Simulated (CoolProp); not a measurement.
The fluid at 312.45 K and 1.57 MPa is throttled through a valve to 0.0961 MPa with no heat exchange. The same conditions are run with several fluids, on thermodynamics alone (safety and materials aside).

Computed with CoolProp (reference Helmholtz-energy equation of state of each fluid (CH2F2 (R32): Tillner-Roth 1997; methane: Setzmann 1991; C2F6 (R116): Lemmon 2006; CHF3 (R23): Penoncello 2003; R1123: Akasaka 2020)).

```csv
fluid,temperature change (K),final density (kg/m³)
CH2F2 (R32),…,…
methane,-5.9,…
C2F6 (R116),…,…
CHF3 (R23),-18.0,2.77
R1123,-20.1,…
```

### Question
What belongs in the gaps?

### Answer

- CH2F2 (R32), temperature change (K): -38.2
- CH2F2 (R32), final density (kg/m³): 2.23
- methane, final density (kg/m³): 0.606
- C2F6 (R116), temperature change (K): -12.4
- C2F6 (R116), final density (kg/m³): 5.37
- R1123, final density (kg/m³): 3.28
